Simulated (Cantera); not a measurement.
Standard-state values (1 bar) from the NASA 1993 polynomials, evaluated with Cantera. Values are per mole of reaction as written; species without (g) are pure solids or liquids, kept so even where they would boil at 1 bar.

Problem. Between 300 and 2023 K, where is each reaction favourable under standard conditions?
- CuF2 + 2 CHF3(g) ⇌ H2(g) + Cu + 2 CF4(g)

Solution. 
- CuF2 + 2 CHF3(g) ⇌ H2(g) + Cu + 2 CF4(g): ΔG° is 32 kJ at 300 K and -71 kJ at 2023 K; it changes sign between 300 and 1348 K. ΔH° is -12 kJ and ΔS° 29 J/K at 2023 K.
